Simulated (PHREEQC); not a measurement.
PHREEQC input (ion-association model, phreeqc.dat):

```
SOLUTION 1
  temp 50
  units mol/kgw
  pH 7 charge
  K 0.23656
  S(6) 0.00023
  P 0.23
END
```

Output (species under 1e-10 mol/kgw left out):

```
Initial solution 1.

-----------------------------Solution composition------------------------------

	Elements           Molality       Moles

	K                 2.366e-01   2.366e-01
	P                 2.300e-01   2.300e-01
	S(6)              2.300e-04   2.300e-04

----------------------------Description of solution----------------------------

                                       pH  =   5.118      Charge balance
                                       pe  =   4.000
    Specific Conductance (µS/cm,  50°C)  = 31094
                        Density (g/cm³)  =   1.00934
                               Volume (L)  =   1.02203
                        Activity of water  =   0.992
                 Ionic strength (mol/kgw)  =   2.417e-01
                       Mass of water (kg)  =   1.000e+00
                 Total alkalinity (eq/kg)  =   6.100e-03
                       Temperature (°C)  =  50.00
                  Electrical balance (eq)  =  -2.032e-12
 Percent error, 100*(Cat-|An|)/(Cat+|An|)  =  -0.00
                               Iterations  =   9
                                  Total H  = 1.114663e+02
                                  Total O  = 5.642714e+01

----------------------------Distribution of species----------------------------

                                               Log       Log       Log    mole V
   Species          Molality    Activity  Molality  Activity     Gamma  cm³/mol

   H+              9.744e-06   7.628e-06    -5.011    -5.118    -0.106      0.00
   OH-             1.046e-08   7.118e-09    -7.980    -8.148    -0.167     -2.99
   H2O             5.551e+01   9.921e-01     1.744    -0.003     0.000     18.23
K             2.366e-01
   K+              2.358e-01   1.618e-01    -0.627    -0.791    -0.164      9.99
   KHPO4-          6.530e-04   4.736e-04    -3.185    -3.325    -0.140     37.58
   KSO4-           8.673e-05   6.289e-05    -4.062    -4.201    -0.140     34.88
P             2.300e-01
   H2PO4-          2.234e-01   1.620e-01    -0.651    -0.790    -0.140     33.44
   HPO4-2          5.683e-03   1.501e-03    -2.245    -2.824    -0.578      7.63
   KHPO4-          6.530e-04   4.736e-04    -3.185    -3.325    -0.140     37.58
   H3PO4           2.266e-04   2.396e-04    -3.645    -3.621     0.024     48.41
   PO4-3           3.783e-09   1.406e-10    -8.422    -9.852    -1.430    -21.41
S(6)          2.300e-04
   SO4-2           1.432e-04   3.698e-05    -3.844    -4.432    -0.588     18.26
   KSO4-           8.673e-05   6.289e-05    -4.062    -4.201    -0.140     34.88
   HSO4-           6.823e-08   4.973e-08    -7.166    -7.303    -0.137     41.78

------------------------------Saturation indices-------------------------------

  Phase               SI** log IAP   log K(323 K,   1 atm)

  H2(g)           -18.35    -21.48   -3.14  H2
  H2O(g)           -0.92     -0.00    0.92  H2O
  O2(g)           -38.94    -41.97   -3.03  O2

**For a gas, SI = log10(fugacity). Fugacity = pressure * phi / 1 atm.
  For ideal gases, phi = 1.
```

This is a speciation only: nothing precipitates in the calculation. At this temperature some constants are extrapolated from 25 °C, and those without enthalpy data are left unchanged. Rows of some solids may be left out of the saturation table. The pe isn't typed and stays at its default of 4, so the indices of metals, sulfur and redox gases mean little. Solids whose constants lack an enthalpy keep their 25 °C log K in the table.
